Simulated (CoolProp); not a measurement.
A single-stage vapour-compression cycle with R1234ze(E): evaporating at 246.15 K (dew point), condensing at 280.15 K (bubble point), superheat 5 K, subcooling 2 K, compressor efficiency 0.8, no pressure losses. Each further row changes one setting.

Model: reference Helmholtz-energy equation of state, Thol 2016, in CoolProp.

```tsv
case	cooling COP	pressure ratio	discharge temperature (K)	refrigerating effect (kJ/kg)	volumetric capacity (kJ/m³)
as stated	5.10	3.95	293.6	163	645
evaporating temperature 251.15 K	6.23	3.14	?	166	818
condensing temperature 275.15 K	6.13	?	287.8	169	672
subcooling 7 K	5.31	3.95	293.6	169	672
superheat 15 K	5.13	3.95	304.0	171	650
compressor efficiency 0.7	4.46	3.95	?	163	645
```

### Question
Complete the blanks.

### Answer

- evaporating temperature 251.15 K, discharge temperature (K): 291.8
- condensing temperature 275.15 K, pressure ratio: 3.31
- compressor efficiency 0.7, discharge temperature (K): 298.5
